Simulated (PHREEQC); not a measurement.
PHREEQC input (ion-association model, wateq4f.dat):

```
SOLUTION 1
  temp 25
  units mol/kgw
  pH 7 charge
  S(6) 0.0011
  Ag 0.0022
  B 0.00046
  F 0.00184
  N(5) 0.0024
  Cu(2) 0.0012
  Na 1.9e-05
END
```

Output (species under 1e-08 mol/kgw left out):

```
Initial solution 1.

-----------------------------Solution composition------------------------------

	Elements           Molality       Moles

	Ag                2.200e-03   2.200e-03
	B                 4.600e-04   4.600e-04
	Cu(2)             1.200e-03   1.200e-03
	F                 1.840e-03   1.840e-03
	N(5)              2.400e-03   2.400e-03
	Na                1.900e-05   1.900e-05
	S(6)              1.100e-03   1.100e-03

----------------------------Description of solution----------------------------

                                       pH  =   3.120      Charge balance
                                       pe  =   4.000
                        Activity of water  =   1.000
                 Ionic strength (mol/kgw)  =   7.197e-03
                       Mass of water (kg)  =   1.000e+00
                 Total alkalinity (eq/kg)  =  -1.821e-03
                       Temperature (°C)  =  25.00
                  Electrical balance (eq)  =  -1.023e-16
 Percent error, 100*(Cat-|An|)/(Cat+|An|)  =  -0.00
                               Iterations  =  11
                                  Total H  = 1.110155e+02
                                  Total O  = 5.551913e+01

----------------------------Distribution of species----------------------------

                                               Log       Log       Log    mole V
   Species          Molality    Activity  Molality  Activity     Gamma  cm³/mol

   H+              8.218e-04   7.588e-04    -3.085    -3.120    -0.035      0.00
   H2O             5.551e+01   9.998e-01     1.744    -0.000     0.000     18.07
Ag            2.200e-03
   Ag+             2.167e-03   1.982e-03    -2.664    -2.703    -0.039     (0)
   AgSO4-          2.734e-05   2.500e-05    -4.563    -4.602    -0.039     (0)
   AgF             3.500e-06   3.506e-06    -5.456    -5.455     0.001     (0)
   AgNO3           2.219e-06   2.223e-06    -5.654    -5.653     0.001     (0)
B             4.600e-04
   H3BO3           4.308e-04   4.315e-04    -3.366    -3.365     0.001     (0)
   BF4-            1.402e-05   1.278e-05    -4.853    -4.894    -0.040     (0)
   BF2(OH)2-       9.142e-06   8.329e-06    -5.039    -5.079    -0.040     (0)
   BF3OH-          5.874e-06   5.352e-06    -5.231    -5.271    -0.040     (0)
   BF(OH)3-        1.456e-07   1.326e-07    -6.837    -6.877    -0.040     (0)
Cu(2)         1.200e-03
   Cu+2            1.086e-03   7.721e-04    -2.964    -3.112    -0.148     (0)
   CuSO4           1.018e-04   1.020e-04    -3.992    -3.991     0.001     (0)
   CuF+            1.186e-05   1.085e-05    -4.926    -4.965    -0.039     (0)
   CuOH+           1.113e-08   1.017e-08    -7.954    -7.993    -0.039     (0)
F             1.840e-03
   HF              8.773e-04   8.787e-04    -3.057    -3.056     0.001     (0)
   F-              8.455e-04   7.721e-04    -3.073    -3.112    -0.039     (0)
   BF4-            1.402e-05   1.278e-05    -4.853    -4.894    -0.040     (0)
   CuF+            1.186e-05   1.085e-05    -4.926    -4.965    -0.039     (0)
   BF2(OH)2-       9.142e-06   8.329e-06    -5.039    -5.079    -0.040     (0)
   BF3OH-          5.874e-06   5.352e-06    -5.231    -5.271    -0.040     (0)
   AgF             3.500e-06   3.506e-06    -5.456    -5.455     0.001     (0)
   HF2-            2.851e-06   2.603e-06    -5.545    -5.584    -0.039     (0)
   H2F2            2.009e-06   2.012e-06    -5.697    -5.696     0.001     (0)
   BF(OH)3-        1.456e-07   1.326e-07    -6.837    -6.877    -0.040     (0)
N(5)          2.400e-03
   NO3-            2.398e-03   2.187e-03    -2.620    -2.660    -0.040     (0)
   AgNO3           2.219e-06   2.223e-06    -5.654    -5.653     0.001     (0)
Na            1.900e-05
   Na+             1.893e-05   1.733e-05    -4.723    -4.761    -0.038     (0)
   NaSO4-          6.128e-08   5.620e-08    -7.213    -7.250    -0.038     (0)
S(6)          1.100e-03
   SO4-2           9.186e-04   6.470e-04    -3.037    -3.189    -0.152     (0)
   CuSO4           1.018e-04   1.020e-04    -3.992    -3.991     0.001     (0)
   HSO4-           5.216e-05   4.774e-05    -4.283    -4.321    -0.038     (0)
   AgSO4-          2.734e-05   2.500e-05    -4.563    -4.602    -0.039     (0)
   NaSO4-          6.128e-08   5.620e-08    -7.213    -7.250    -0.038     (0)

------------------------------Saturation indices-------------------------------

  Phase               SI** log IAP   log K(298 K,   1 atm)

  Ag2O            -11.75      0.83   12.58  Ag2O
  AgF:4H2O         -6.37     -5.82    0.55  AgF:4H2O
  AgMetal           6.81     -6.70  -13.51  Ag
  Antlerite        -8.34     -0.05    8.29  Cu3(OH)4SO4
  Brochantite     -12.26      3.08   15.34  Cu4(OH)6SO4
  Chalcanthite     -3.66     -6.30   -2.64  CuSO4:5H2O
  Cu(OH)2          -5.51      3.13    8.64  Cu(OH)2
  Cu2(OH)3NO3      -8.77      0.47    9.24  Cu2(OH)3NO3
  CuF2             -8.72     -9.34   -0.62  CuF2
  CuF2:2H2O        -4.79     -9.34   -4.55  CuF2:2H2O
  CuOCuSO4        -14.70     -3.17   11.53  CuO:CuSO4
  CuSO4            -9.31     -6.30    3.01  CuSO4
  H2(g)           -14.24    -17.39   -3.15  H2
  H2O(g)           -1.51     -0.00    1.51  H2O
  Langite         -13.71      3.08   16.79  Cu4(OH)6SO4:H2O
  Mirabilite      -11.60    -12.71   -1.11  Na2SO4:10H2O
  O2(g)           -54.71    -57.60   -2.89  O2
  Tenorite         -4.49      3.13    7.62  CuO
  Thenardite      -12.53    -12.71   -0.18  Na2SO4

**For a gas, SI = log10(fugacity). Fugacity = pressure * phi / 1 atm.
  For ideal gases, phi = 1.
```

Precipitation was switched off in this run. Real BF4- forms and hydrolyses slowly; the run takes it at equilibrium. Rows of some solids may be left out of the saturation table. The pe isn't typed and stays at its default of 4, so the indices of metals, sulfur and redox gases mean little.
